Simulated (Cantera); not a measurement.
Source: NASA polynomial tables (part measured, part estimated), evaluated in Cantera. Values are per mole of reaction as written; species without (g) are pure solids or liquids, kept so even where they would boil at 1 bar. TiC, TiO: taken at fixed stoichiometry.

3 TiC + 3 CH3OH(g) → C6H6(g) + 6 H(g) + 3 TiO, with ΔH° = 918.2 kJ and ΔS° = 270.3 J/K at 300 K.

Question: How far is the shortcut ΔG° ≈ ΔH°(300 K) − T·ΔS°(300 K) from the full temperature-dependent value at 825, 925, 1025, 1125, 1225, 1325, 1425, 1525, 1625, 1725, 1825 K?

Answer: 
```
T (K)  shortcut (kJ)  full (kJ)  difference (kJ)  difference in log10 K
-----  -------------  ---------  ---------------  ---------------------
825            695.1      666.1             29.1                  -1.84
925            668.1      629.1             39.0                  -2.20
1025           641.1      591.1             50.0                  -2.55
1125           614.0      552.2             61.8                  -2.87
1225           587.0      512.5             74.5                  -3.17
1325           560.0      471.5             88.4                  -3.49
1425           532.9      429.4            103.5                  -3.79
1525           505.9      386.7            119.2                  -4.08
1625           478.9      343.4            135.5                  -4.36
1725           451.8      299.4            152.4                  -4.61
1825           424.8      255.0            169.8                  -4.86
```
The shortcut ignores the heat-capacity change of the reaction.
